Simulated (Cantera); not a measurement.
# Thermodynamics of metals in furnace atmospheres, feed Ti + CO2 + N2 + NH3

Charge: 1 mol Ti, a varied amount of CO2, 2.6 mol N2, 5.4 mol NH3, equilibrated at 1.10 bar.

Equilibrium computed with Cantera from the NASA thermochemical tables; the gas is ideal and each condensed phase is pure. Candidate condensed phases: C, C6H6, C7H8, C8H18, H2O, Ti, TiC, TiN, TiO, TiO2, Ti2O3, Ti3O5, Ti4O7; 139 gas species. Mutual solubility and eutectic melting of coexisting phases are not modelled. TiN: taken at fixed stoichiometry. Condensed phases not in the tables: Magnéli phases beyond Ti4O7. Equilibrium is a limit: real reactors are often held back by kinetics, nucleation or transport.

Stable condensed phases:

```
T in °C \ n(CO2) in mol
         0.12 0.17 0.26 0.37 0.55  0.8  1.2  1.7  2.5  3.7  5.4  7.9   12
   1725     A    A    A    A    A    A    A    B    C    C    D    D    D
   1650     A    A    A    A    A    A    A    B    C    D    D    D    D
   1575     E    E    E    E    E    E    E    B    C    D    D    D    D
   1500     E    E    E    E    E    E    E    B    F    D    D    D    D
   1425     E    E    E    E    E    E    E    B    D    D    D    D    D
   1350     E    E    E    E    E    E    E    B    D    D    D    D    D
   1275     E    E    E    E    E    E    E    B    D    D    D    D    D
   1200     E    E    E    E    E    E    E    G    D    D    D    D    D
   1125     E    E    E    E    E    E    E    G    D    D    D    D    D
   1050     H    H    H    H    H    H    H    H    D    D    D    D    D
    975     H    H    H    H    H    I    I    J    D    D    D    D    D
    900     H    H    H    I    I    I    K    K    D    D    D    D    D
    825     L    L    M    M    M    M    K    K    D    D    D    D    D
    750     L    L    L    M    M    M    K    K    D    D    D    D    D
```

A: TiN + Ti2O3; B: Ti3O5; C: Ti4O7; D: TiO2; E: TiN + Ti3O5; F: TiO2 + Ti4O7; G: Ti3O5 + Ti4O7; H: TiN + Ti4O7; I: C + TiN + Ti4O7; J: C + TiO2 + Ti4O7; K: C + TiO2; L: TiN + TiO2; M: C + TiN + TiO2.
